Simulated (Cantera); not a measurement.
## Reactions in the system B-Cl-H-O

Source: NASA polynomial tables (part measured, part estimated), evaluated in Cantera. Values are per mole of reaction as written; species without (g) are pure solids or liquids, kept so even where they would boil at 1 bar. The tables' values for BOCl are old estimates.

3 OH(g) + 3 BOCl(g) ⇌ 2 O₃(g) + 3 HCl(g) + 3 B

```json
[
 {"T (K)": "375", "ΔH° (kJ)": "836.0", "ΔS° (J/K)": "-211.9", "ΔG° (kJ)": "915.5", "log10 K": "-127.51"},
 {"T (K)": "575", "ΔH° (kJ)": "834.8", "ΔS° (J/K)": "-214.7", "ΔG° (kJ)": "958.3", "log10 K": "-87.05"},
 {"T (K)": "775", "ΔH° (kJ)": "836.3", "ΔS° (J/K)": "-212.5", "ΔG° (kJ)": "1001.0", "log10 K": "-67.47"},
 {"T (K)": "975", "ΔH° (kJ)": "839.0", "ΔS° (J/K)": "-209.4", "ΔG° (kJ)": "1043.2", "log10 K": "-55.89"},
 {"T (K)": "1175", "ΔH° (kJ)": "842.3", "ΔS° (J/K)": "-206.3", "ΔG° (kJ)": "1084.8", "log10 K": "-48.22"}
]
```
